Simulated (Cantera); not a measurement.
A closed system holds: 1 mol SiC, 0.24 mol CO₂, a varied amount of H₂, at 0.100 bar.

Points: T (K) = 1198, 1248, 1298, 1348, 1398, 1448, 1498, 1548, 1598, 1648, 1698, 1748, 1798; n(H2) (mol) = 25, 94, 160, 230, 300, 370, 440, 510, 580.

Cantera's Mixture.equilibrate('TP', solver="vcs", rtol=1e-11, max_steps=5000) on the NASA tables stopped like this:

```
ERROR: FAILURE its = 5001!

*******************************************************************************
CanteraError thrown by MultiPhase::equilibrate:
VCS solver failed. Return code: -1
*******************************************************************************
```

Q: What got this run through?

A: One answer among several that fit: The failure is numerical, not chemical. The same input converged with solver="gibbs", rtol=1e-10, max_steps=50000, and the result passed a check of the equilibrium conditions:
```
   1198         25  C(gr) + SiC(b) + SiO2(hqz)
   1198         94  C(gr) + SiC(b) + SiO2(hqz)
   1198        160  C(gr) + SiC(b) + SiO2(hqz)
   1198        230  SiC(b) + SiO2(hqz)
   1198        300  SiC(b) + SiO2(hqz)
   1198        370  SiC(b) + SiO2(hqz)
   1198        440  SiC(b) + SiO2(hqz)
   1198        510  SiC(b) + SiO2(hqz)
   1198        580  SiC(b) + SiO2(hqz)
   1248         25  C(gr) + SiC(b) + SiO2(hqz)
   1248         94  C(gr) + SiC(b) + SiO2(hqz)
   1248        160  SiC(b) + SiO2(hqz)
   1248        230  SiC(b) + SiO2(hqz)
   1248        300  SiC(b) + SiO2(hqz)
   1248        370  SiC(b) + SiO2(hqz)
   1248        440  SiC(b) + SiO2(hqz)
   1248        510  SiC(b) + SiO2(hqz)
   1248        580  SiC(b) + SiO2(hqz)
   1298         25  C(gr) + SiC(b) + SiO2(hqz)
   1298         94  SiC(b) + SiO2(hqz)
   1298        160  SiC(b) + SiO2(hqz)
   1298        230  SiC(b) + SiO2(hqz)
   1298        300  SiC(b) + SiO2(hqz)
   1298        370  SiC(b) + SiO2(hqz)
   1298        440  SiC(b) + SiO2(hqz)
   1298        510  SiC(b) + SiO2(hqz)
   1298        580  SiC(b) + SiO2(hqz)
   1348         25  SiC(b) + SiO2(hqz)
   1348         94  SiC(b) + SiO2(hqz)
   1348        160  SiC(b) + SiO2(hqz)
   1348        230  SiC(b) + SiO2(hqz)
   1348        300  SiC(b) + SiO2(hqz)
   1348        370  SiC(b) + SiO2(hqz)
   1348        440  SiC(b) + SiO2(hqz)
   1348        510  SiC(b) + SiO2(hqz)
   1348        580  SiC(b) + SiO2(hqz)
   1398         25  SiC(b) + SiO2(hqz)
   1398         94  SiC(b) + SiO2(hqz)
   1398        160  SiC(b) + SiO2(hqz)
   1398        230  SiC(b) + SiO2(hqz)
   1398        300  SiC(b) + SiO2(hqz)
   1398        370  SiC(b) + SiO2(hqz)
   1398        440  SiC(b) + SiO2(hqz)
   1398        510  SiC(b) + SiO2(hqz)
   1398        580  SiC(b) + SiO2(hqz)
   1448         25  SiC(b) + SiO2(hqz)
   1448         94  SiC(b) + SiO2(hqz)
   1448        160  SiC(b) + SiO2(hqz)
   1448        230  SiC(b)
   1448        300  SiC(b)
   1448        370  SiC(b)
   1448        440  SiC(b)
   1448        510  SiC(b)
   1448        580  SiC(b)
   1498         25  SiC(b) + SiO2(hqz)
   1498         94  SiC(b)
   1498        160  SiC(b)
   1498        230  SiC(b)
   1498        300  SiC(b)
   1498        370  SiC(b)
   1498        440  SiC(b)
   1498        510  SiC(b)
   1498        580  SiC(b)
   1548         25  SiC(b) + SiO2(hqz)
   1548         94  SiC(b)
   1548        160  SiC(b)
   1548        230  SiC(b)
   1548        300  SiC(b)
   1548        370  SiC(b)
   1548        440  SiC(b)
   1548        510  SiC(b)
   1548        580  SiC(b)
   1598         25  SiC(b)
   1598         94  SiC(b)
   1598        160  SiC(b)
   1598        230  SiC(b)
   1598        300  SiC(b)
   1598        370  SiC(b)
   1598        440  SiC(b)
   1598        510  SiC(b)
   1598        580  SiC(b)
   1648         25  SiC(b)
   1648         94  SiC(b)
   1648        160  SiC(b)
   1648        230  SiC(b)
   1648        300  SiC(b)
   1648        370  SiC(b)
   1648        440  SiC(b)
   1648        510  SiC(b)
   1648        580  SiC(b)
   1698         25  SiC(b)
   1698         94  SiC(b)
   1698        160  SiC(b)
   1698        230  SiC(b)
   1698        300  SiC(b)
   1698        370  SiC(b)
   1698        440  SiC(b)
   1698        510  SiC(b)
   1698        580  SiC(b)
   1748         25  SiC(b)
   1748         94  SiC(b)
   1748        160  SiC(b)
   1748        230  SiC(b)
   1748        300  SiC(b)
   1748        370  SiC(b)
   1748        440  SiC(b)
   1748        510  SiC(b)
   1748        580  SiC(b)
   1798         25  SiC(b)
   1798         94  SiC(b)
   1798        160  SiC(b)
   1798        230  SiC(b)
   1798        300  SiC(b)
   1798        370  SiC(b)
   1798        440  SiC(b)
   1798        510  SiC(b)
   1798        580  SiC(b)
```

The gas is ideal and each condensed phase is pure. Mutual solubility and eutectic melting of coexisting phases are not modelled. The tables hold silica as quartz up to 1696 K and as liquid above; real silica turns to tridymite and cristobalite and melts near 1996 K.
